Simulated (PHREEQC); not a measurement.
NH3 is added in steps, without added water, to 1 kg of water holding 2.7 mmol/kgw NH4HF2, 2.1 mmol/kgw (NH4)2SiF6, 0.032 mmol/kgw HBF4 and 36 mmol/kgw HCl, at 25 °C. Oxygen alone is held at its pressure in air (log pO2 = -0.68). The system is closed to CO2. Nothing may precipitate in this run.

Base run: PHREEQC, ion-association model, phreeqc.dat. Each further column changes one thing. The table gives pH.

| NH3 added (mol) | base | HBF4 left out | 0.00089 mol/kgw TMAH added | solids may form |
|---|---|---|---|---|
| 0 | 1.54 | 1.54 | 1.55 | 1.54 |
| 0.0076 | 1.65 | 1.65 | 1.67 | 1.65 |
| 0.0133 | 1.76 | 1.76 | ? | 1.76 |
| 0.0209 | 1.96 | 1.96 | 1.99 | 1.96 |
| 0.0285 | 2.32 | 2.32 | 2.38 | 2.32 |
| 0.0342 | 2.93 | 2.94 | ? | 2.93 |
| 0.0418 | 4.47 | 4.48 | ? | 4.36 |
| 0.0475 | 7.05 | 7.21 | 7.68 | 7.05 |
| 0.0551 | 8.50 | 8.51 | 8.56 | 8.51 |
| 0.0627 | 8.80 | 8.80 | 8.83 | 8.80 |
| 0.0684 | 8.93 | 8.94 | ? | 8.94 |
| 0.076 | 9.07 | 9.07 | 9.09 | 9.07 |

Task: Fill in the missing entries.

Result: 
- 0.0133, 0.00089 mol/kgw TMAH added: 1.78
- 0.0342, 0.00089 mol/kgw TMAH added: 3.08
- 0.0418, 0.00089 mol/kgw TMAH added: 4.59
- 0.0684, 0.00089 mol/kgw TMAH added: 8.96

In at least one series the solution becomes supersaturated in solids that the run did not let form, among them Chalcedony. SiF6-2 is the database's only silicon fluoride. Real BF4- forms and hydrolyses slowly; the run takes it at equilibrium. (CH3)4N+ isn't in the database: it is added as a free cation with an ion size of 4 Å. Solids allowed in the column 'solids may form': Chalcedony.
